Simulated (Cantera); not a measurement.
Charge: 1 mol SiH2Cl2, 0.064 mol O3.

Points: T (K) = 1300, 1350, 1400, 1450, 1500, 1550, 1600, 1650, 1700, 1750, 1800, 1850; P (Pa) = 5, 17, 59, 210, 710, 2400, 8400, 29000, 100000.

Cantera's Mixture.equilibrate('TP', solver="vcs", rtol=1e-11, max_steps=5000) on the NASA tables stopped like this:

```
ERROR: FAILURE its = 5001!

*******************************************************************************
CanteraError thrown by MultiPhase::equilibrate:
VCS solver failed. Return code: -1
*******************************************************************************
```

Question: What got this run through?

Answer: One answer among several that fit: The failure is numerical, not chemical. The same input converged with solver="gibbs", rtol=1e-10, max_steps=50000, and the result passed a check of the equilibrium conditions:
```
   1300          5  Si(cr)
   1350          5  Si(cr)
   1400          5  Si(cr)
   1450          5  Si(cr)
   1500          5  Si(cr)
   1550          5  Si(cr)
   1600          5  Si(cr)
   1650          5  Si(cr)
   1700          5  gas only
   1750          5  gas only
   1800          5  gas only
   1850          5  gas only
   1300         17  Si(cr) + SiO2(hqz)
   1350         17  Si(cr)
   1400         17  Si(cr)
   1450         17  Si(cr)
   1500         17  Si(cr)
   1550         17  Si(cr)
   1600         17  Si(cr)
   1650         17  Si(cr)
   1700         17  Si(L)
   1750         17  Si(L)
   1800         17  gas only
   1850         17  gas only
   1300         59  Si(cr) + SiO2(hqz)
   1350         59  Si(cr) + SiO2(hqz)
   1400         59  Si(cr)
   1450         59  Si(cr)
   1500         59  Si(cr)
   1550         59  Si(cr)
   1600         59  Si(cr)
   1650         59  Si(cr)
   1700         59  Si(L)
   1750         59  Si(L)
   1800         59  Si(L)
   1850         59  Si(L)
   1300        210  Si(cr) + SiO2(hqz)
   1350        210  Si(cr) + SiO2(hqz)
   1400        210  Si(cr) + SiO2(hqz)
   1450        210  Si(cr)
   1500        210  Si(cr)
   1550        210  Si(cr)
   1600        210  Si(cr)
   1650        210  Si(cr)
   1700        210  Si(L)
   1750        210  Si(L)
   1800        210  Si(L)
   1850        210  Si(L)
   1300        710  Si(cr) + SiO2(hqz)
   1350        710  Si(cr) + SiO2(hqz)
   1400        710  Si(cr) + SiO2(hqz)
   1450        710  Si(cr) + SiO2(hqz)
   1500        710  Si(cr) + SiO2(hqz)
   1550        710  Si(cr)
   1600        710  Si(cr)
   1650        710  Si(cr)
   1700        710  Si(L)
   1750        710  Si(L)
   1800        710  Si(L)
   1850        710  Si(L)
   1300       2400  Si(cr) + SiO2(hqz)
   1350       2400  Si(cr) + SiO2(hqz)
   1400       2400  Si(cr) + SiO2(hqz)
   1450       2400  Si(cr) + SiO2(hqz)
   1500       2400  Si(cr) + SiO2(hqz)
   1550       2400  Si(cr) + SiO2(hqz)
   1600       2400  Si(cr)
   1650       2400  Si(cr)
   1700       2400  Si(L)
   1750       2400  Si(L)
   1800       2400  Si(L)
   1850       2400  Si(L)
   1300       8400  Si(cr) + SiO2(hqz)
   1350       8400  Si(cr) + SiO2(hqz)
   1400       8400  Si(cr) + SiO2(hqz)
   1450       8400  Si(cr) + SiO2(hqz)
   1500       8400  Si(cr) + SiO2(hqz)
   1550       8400  Si(cr) + SiO2(hqz)
   1600       8400  Si(cr) + SiO2(hqz)
   1650       8400  Si(cr) + SiO2(hqz)
   1700       8400  Si(L)
   1750       8400  Si(L)
   1800       8400  Si(L)
   1850       8400  Si(L)
   1300    2.9e+04  Si(cr) + SiO2(hqz)
   1350    2.9e+04  Si(cr) + SiO2(hqz)
   1400    2.9e+04  Si(cr) + SiO2(hqz)
   1450    2.9e+04  Si(cr) + SiO2(hqz)
   1500    2.9e+04  Si(cr) + SiO2(hqz)
   1550    2.9e+04  Si(cr) + SiO2(hqz)
   1600    2.9e+04  Si(cr) + SiO2(hqz)
   1650    2.9e+04  Si(cr) + SiO2(hqz)
   1700    2.9e+04  Si(L) + SiO2(L)
   1750    2.9e+04  Si(L) + SiO2(L)
   1800    2.9e+04  Si(L)
   1850    2.9e+04  Si(L)
   1300      1e+05  Si(cr) + SiO2(hqz)
   1350      1e+05  Si(cr) + SiO2(hqz)
   1400      1e+05  Si(cr) + SiO2(hqz)
   1450      1e+05  Si(cr) + SiO2(hqz)
   1500      1e+05  Si(cr) + SiO2(hqz)
   1550      1e+05  Si(cr) + SiO2(hqz)
   1600      1e+05  Si(cr) + SiO2(hqz)
   1650      1e+05  Si(cr) + SiO2(hqz)
   1700      1e+05  Si(L) + SiO2(L)
   1750      1e+05  Si(L) + SiO2(L)
   1800      1e+05  Si(L) + SiO2(L)
   1850      1e+05  Si(L) + SiO2(L)
```

The gas is ideal and each condensed phase is pure. Each liquid is taken as pure. Mutual solubility and eutectic melting of coexisting phases are not modelled. The tables' values for SiCl3 are old estimates. The tables hold silica as quartz up to 1696 K and as liquid above; real silica turns to tridymite and cristobalite and melts near 1996 K.
